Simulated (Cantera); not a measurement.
## Adiabatic ignition

An adiabatic, constant-volume homogeneous reactor starts with 4.44 % C2H4, 11.1 % O2, 84.4 % N2, at 1300 K and 0.987 atm.

Computed with Cantera and GRI-Mech 3.0 (53 species, 325 reactions). GRI-Mech 3.0 was tuned for natural gas; its chemistry of ethylene as a main component is partial and can be far from experiment.

| t (s) | T (K) | P (bar) | x C2H4 | x O2 | x NO2 | x CH3 | x C2H2 |
|---|---|---|---|---|---|---|---|
| 7.00e-6 | 1300 | 1.00 | 0.0444 | 0.111 | <1e-12 | 5.58e-11 | 5.53e-8 |
| 2.82e-5 | 1300 | 1.000 | 0.0444 | 0.111 | <1e-12 | 2.70e-9 | 2.24e-7 |
| 0.000114 | 1303 | 1.00 | 0.0438 | 0.110 | <1e-12 | 0.000143 | 2.65e-5 |
| 0.000460 | 2609 | 2.08 | <1e-12 | 0.00481 | 8.43e-8 | <1e-12 | <1e-12 |
| 0.00185 | 2656 | 2.11 | <1e-12 | 0.00310 | 2.89e-7 | <1e-12 | <1e-12 |
| 0.00748 | 2650 | 2.10 | <1e-12 | 0.00284 | 4.44e-7 | <1e-12 | <1e-12 |
| 0.0302 | 2650 | 2.10 | <1e-12 | 0.00283 | 4.50e-7 | <1e-12 | <1e-12 |
| 0.122 | 2650 | 2.10 | <1e-12 | 0.00283 | 4.50e-7 | <1e-12 | <1e-12 |
| 0.491 | 2650 | 2.10 | <1e-12 | 0.00283 | 4.50e-7 | <1e-12 | <1e-12 |
| 1.98 | 2650 | 2.10 | <1e-12 | 0.00283 | 4.50e-7 | <1e-12 | <1e-12 |
| 8.00 | 2650 | 2.10 | <1e-12 | 0.00283 | 4.50e-7 | <1e-12 | <1e-12 |
x: mole fraction; the columns are a selection and need not sum to one.

| Quantity | Result |
|---|---|
| time of steepest temperature rise | 0.146 ms |
| temperature at 8.00 s | 2650 K |
| equilibrium temperature | 2650 K |
| x(C2H4) at 8.00 s | <1e-12 (gas-phase equilibrium <1e-12) |
| x(O2) at 8.00 s | 0.00283 (gas-phase equilibrium 0.00283) |
| x(NO2) at 8.00 s | 4.50e-7 (gas-phase equilibrium 4.50e-7) |
